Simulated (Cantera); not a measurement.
A freely propagating, adiabatic, planar premixed flame of 5.86 % C2H4, 19.7 % O2, 74.4 % N2, equivalence ratio 0.89, unburnt at 450 K and 6.42 atm; mixture-averaged transport, grid criteria slope 0.08 and curve 0.16, no radiation.

Computed with Cantera and GRI-Mech 3.0 (53 species, 325 reactions). GRI-Mech 3.0 was tuned for natural gas; its chemistry of ethylene as a main component is partial and can be far from experiment. Burning velocities carry a grid error of a few per cent, more on coarse grids.

Q: Predict: laminar burning velocity; thermal thickness; peak x(HCN); peak x(CH2CO); peak x(H).

A: 
| Property | Value |
|---|---|
| laminar burning velocity | 92.0 cm/s |
| thermal thickness | 0.0518 mm |
| peak x(HCN) | 1.45e-6 |
| peak x(CH2CO) | 0.00287 |
| peak x(H) | 0.00356 |
